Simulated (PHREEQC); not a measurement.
A solution holds 4.9 mmol/kgw HF, 100 mmol/kgw NH4F and 48 mmol/kgw (NH4)2SiF6, at 5 °C. Closed to the air; pH follows from the charge balance.

Equilibrium calculation in PHREEQC: ion-association model, wateq4f.dat.

Task: Give the saturation index SI = log(IAP/K) of Quartz (SiO2), Chalcedony (SiO2), SiO2(a) (SiO2), before anything precipitates. Which could form?

Result: Quartz -4.47; Chalcedony -4.97; SiO2(a) -5.88. All of them are undersaturated. (pH 4.29.)

Away from 25 °C the constants follow the database's enthalpies or fits; those with neither stay at their 25 °C values. SiF6-2 is the database's only silicon fluoride.
